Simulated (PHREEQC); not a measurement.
PHREEQC input (ion-association model, phreeqc.dat):

```
SOLUTION 1
  temp 55
  units mol/kgw
  pH 7 charge
  Cl 0.016
  Sr 0.008
  S(6) 0.32
  Na 0.32
  Mg 0.16
END
```

Output (species under 1e-10 mol/kgw left out):

```
Initial solution 1.

-----------------------------Solution composition------------------------------

	Elements           Molality       Moles

	Cl                1.600e-02   1.600e-02
	Mg                1.600e-01   1.600e-01
	Na                3.200e-01   3.200e-01
	S(6)              3.200e-01   3.200e-01
	Sr                8.000e-03   8.000e-03

----------------------------Description of solution----------------------------

                                       pH  =   6.534      Charge balance
                                       pe  =   4.000
    Specific Conductance (µS/cm,  55°C)  = 43213
                        Density (g/cm³)  =   1.02405
                               Volume (L)  =   1.01875
                        Activity of water  =   0.989
                 Ionic strength (mol/kgw)  =   5.506e-01
                       Mass of water (kg)  =   1.000e+00
                 Total alkalinity (eq/kg)  =  -2.520e-16
                       Temperature (°C)  =  55.00
                  Electrical balance (eq)  =  -9.898e-13
 Percent error, 100*(Cat-|An|)/(Cat+|An|)  =  -0.00
                               Iterations  =   9
                                  Total H  = 1.110124e+02
                                  Total O  = 5.678622e+01

----------------------------Distribution of species----------------------------

                                               Log       Log       Log    mole V
   Species          Molality    Activity  Molality  Activity     Gamma  cm³/mol

   OH-             4.059e-07   2.475e-07    -6.392    -6.606    -0.215     -2.37
   H+              3.892e-07   2.924e-07    -6.410    -6.534    -0.124      0.00
   H2O             5.551e+01   9.889e-01     1.744    -0.005     0.000     18.28
Cl            1.600e-02
   Cl-             1.600e-02   1.005e-02    -1.796    -1.998    -0.202     18.98
Mg            1.600e-01
   MgSO4           1.205e-01   1.368e-01    -0.919    -0.864     0.055      6.63
   Mg+2            3.949e-02   1.066e-02    -1.404    -1.972    -0.569    -21.35
   MgOH+           2.185e-06   1.534e-06    -5.661    -5.814    -0.154     (0)
Na            3.200e-01
   Na+             2.739e-01   1.920e-01    -0.562    -0.717    -0.154      0.37
   NaSO4-          4.608e-02   3.104e-02    -1.337    -1.508    -0.172     19.29
S(6)          3.200e-01
   SO4-2           1.486e-01   2.713e-02    -0.828    -1.566    -0.739     19.63
   MgSO4           1.205e-01   1.368e-01    -0.919    -0.864     0.055      6.63
   NaSO4-          4.608e-02   3.104e-02    -1.337    -1.508    -0.172     19.29
   SrSO4           4.809e-03   5.458e-03    -2.318    -2.263     0.055     25.02
   HSO4-           2.201e-06   1.592e-06    -5.657    -5.798    -0.141     42.14
Sr            8.000e-03
   SrSO4           4.809e-03   5.458e-03    -2.318    -2.263     0.055     25.02
   Sr+2            3.191e-03   7.484e-04    -2.496    -3.126    -0.630    -16.97
   SrOH+           1.961e-10   1.298e-10    -9.708    -9.887    -0.179     (0)

------------------------------Saturation indices-------------------------------

  Phase               SI** log IAP   log K(328 K,   1 atm)

  Celestite         2.14     -4.69   -6.83  SrSO4
  H2(g)           -21.20    -24.34   -3.14  H2
  H2O(g)           -0.82     -0.00    0.81  H2O
  Halite           -4.31     -2.71    1.59  NaCl
  O2(g)           -31.87    -34.92   -3.05  O2

**For a gas, SI = log10(fugacity). Fugacity = pressure * phi / 1 atm.
  For ideal gases, phi = 1.
```

Precipitation was switched off in this run. The solution is supersaturated, for example in Celestite, so a real one may precipitate; this is no full list. Constants without temperature data keep their 25 °C values here. Rows of some solids may be left out of the saturation table. The pe isn't typed and stays at its default of 4, so the indices of metals, sulfur and redox gases mean little. Solids whose constants lack an enthalpy keep their 25 °C log K in the table.
